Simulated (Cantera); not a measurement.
Cantera run:

```python
import numpy as np
import cantera as ct

gas_names = """
    C CF CF2 CF3 CF4 CH CHF3 CH2 CH2F2 CH3 CH3F CH4 C2 C2F2 C2F4 C2H C2HF C2H2,acetylene C2H2,vinylidene
    C2H3,vinyl C2H4 C2H5 C2H6 C3 C3H3,propargyl C3H4,allene C3H4,propyne C3H4,cyclo- C3H5,allyl
    C3H6,propylene C3H6,cyclo- C3H7,n-propyl C3H7,i-propyl C3H8 C4 C4H2 C4H4,1,3-cyclo- C4H6,butadiene
    C4H6,2-butyne C4H6,cyclo- C4H8,1-butene C4H8,cis2-buten C4H8,tr2-butene C4H8,isobutene C4H8,cyclo-
    C4H9,n-butyl C4H9,i-butyl C4H9,s-butyl C4H9,t-butyl C4H10,isobutane C4H10,n-butane C5 C5H6,1,3cyclo-
    C5H8,cyclo- C5H10,1-pentene C5H10,cyclo- C5H11,pentyl C5H11,t-pentyl C5H12,n-pentane C5H12,i-pentane
    CH3C(CH3)2CH3 C6H2 C6H5,phenyl C6H6 C6H10,cyclo- C6H12,1-hexene C6H12,cyclo- C6H13,n-hexyl
    C7H7,benzyl C7H8 C7H14,1-heptene C7H15,n-heptyl C7H16,n-heptane C8H8,styrene C8H10,ethylbenz
    C8H16,1-octene C8H17,n-octyl C8H18,isooctane C8H18,n-octane C9H19,n-nonyl C10H8,naphthale
    C10H21,n-decyl C12H9,o-bipheny C12H10,bipheny F F2 H HF H2 H2F2 H3F3 H4F4 H5F5 H6F6 H7F7
""".split()
cond_names = """
    C(gr) C6H6(L) C7H8(L) C8H18(L),n-octa
""".split()


def load(file, names, dense=False):
    # The tables refer to 1 bar. Condensed volumes are neglected.
    table = {s.name: s for s in ct.Species.list_from_file(file)}
    out = []
    for n in names:
        d = dict(table[n].input_data)
        d["thermo"] = dict(d["thermo"], **{"reference-pressure": 1e5})
        if dense:
            d["equation-of-state"] = {"model": "constant-volume", "density": "1e6 g/cm^3"}
        out.append(ct.Species.from_dict(d))
    return out


gas = ct.Solution(thermo="ideal-gas", species=load("nasa_gas.yaml", gas_names))
cond = {s.name: ct.Solution(thermo="fixed-stoichiometry", species=[s], name=s.name)
        for s in load("nasa_condensed.yaml", cond_names, dense=True)}
atoms = {
    'CH3F': {'C': 1, 'H': 3, 'F': 1},
}
top_T = {'C(gr)': 4500}  # K; cautious upper limits of use, not melting points


def equilibrate(T, P, feed):
    n = {}
    for name, mol in feed.items():
        for a, k in atoms[name].items():
            n[a] = n.get(a, 0.0) + k * mol
    gas.TPX = T, P, n
    mass = sum(n.values()) * gas.mean_molecular_weight
    gas.equilibrate("TP")
    valid = [c for c in cond.values() if c.min_temp <= T <= top_T.get(c.name, c.max_temp)]
    mix = ct.Mixture([(gas, mass / gas.mean_molecular_weight)] + [(c, 0.0) for c in valid])
    mix.T, mix.P = T, P
    mix.equilibrate("TP", solver="vcs", rtol=1e-11, max_steps=5000)
    return mix


results = []
feed = {'CH3F': 1}  # mol
P = 13332.2  # Pa
for T in [2098, 2148, 2198, 2248, 2298, 2348, 2398, 2448, 2498, 2548, 2598, 2648, 2698, 2748]:
    mix = equilibrate(T, P, feed)
    results.append((T, P, feed, dict(zip(mix.species_names, mix.species_moles))))

top = {s: max(r[3][s] / sum(r[3][g] for g in gas_names) for r in results) for s in gas_names}
cols = sorted((s for s in top if top[s] > 0.001), key=lambda s: -top[s])[:6]
seen = [c for c in cond_names if any(r[3].get(c, 0) > 1e-12 for r in results)]
print("log10 of partial pressures in bar; condensed amounts in mol")
print(f"{'T/K':>10s}" + "".join(f"{s[:9]:>10s}" for s in cols + seen))
for T, P, feed, n in results:
    ng = sum(n[g] for g in gas_names)
    print(f"{T:10.4g}" + "".join(f"{np.log10(max(n[s] / ng * P / 1e5, 1e-99)):10.3f}" for s in cols)
          + "".join(f"{n.get(c, 0):10.4g}" for c in seen))
```

It prints:

```
log10 of partial pressures in bar; condensed amounts in mol
       T/K        HF        H2         H C2H2,acet     C(gr)
      2098    -1.177    -1.181    -3.102    -4.026    0.9971
      2148    -1.178    -1.182    -2.971    -3.900    0.9962
      2198    -1.178    -1.184    -2.846    -3.780     0.995
      2248    -1.179    -1.187    -2.727    -3.667    0.9934
      2298    -1.180    -1.190    -2.614    -3.559    0.9916
      2348    -1.181    -1.194    -2.505    -3.456    0.9893
      2398    -1.183    -1.199    -2.402    -3.360    0.9865
      2448    -1.184    -1.205    -2.303    -3.268    0.9832
      2498    -1.186    -1.212    -2.209    -3.182    0.9794
      2548    -1.189    -1.221    -2.120    -3.100    0.9748
      2598    -1.192    -1.231    -2.035    -3.024    0.9696
      2648    -1.195    -1.243    -1.954    -2.953    0.9635
      2698    -1.199    -1.257    -1.877    -2.887    0.9566
      2748    -1.203    -1.273    -1.804    -2.827    0.9486
```

Cantera equilibrium calculation (NASA polynomials, part measured and part estimated; ideal gas, pure solids and liquids).
